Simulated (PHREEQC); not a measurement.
Predominance of As at 25 °C: total As 0.004 mol/kgw, in an inert sodium salt; pH is set by adding NaOH or an inert acid, and the ionic strength runs from 0.013 to 0.17 mol/kgw over the map. No CO2 enters from the air. The second axis is pe, inside the stability field of water, with full redox equilibrium. Solids allowed: Arsenolite, As_native. Others were left out.  Each point names the form that holds most of the As.

Equilibrium calculation in PHREEQC: ion-association model, wateq4f.dat.

Problem. Which form predominates at each of these points? (1) pH 3, pe 4 (Eh 0.24 V); (2) pH 10, pe 4 (Eh 0.24 V); (3) pH 9, pe 2 (Eh 0.12 V); (4) pH 2, pe 4 (Eh 0.24 V); (5) pH 3, pe -1 (Eh -0.06 V); (6) pH 13, pe -3 (Eh -0.18 V).

Solution. (1) H3AsO3 (aq); (2) HAsO4-2; (3) HAsO4-2; (4) H3AsO3 (aq); (5) As_native (solid); (6) AsO4-3.

Phases and species missing from the database can't appear, and slow reactions may keep a real system off this map.
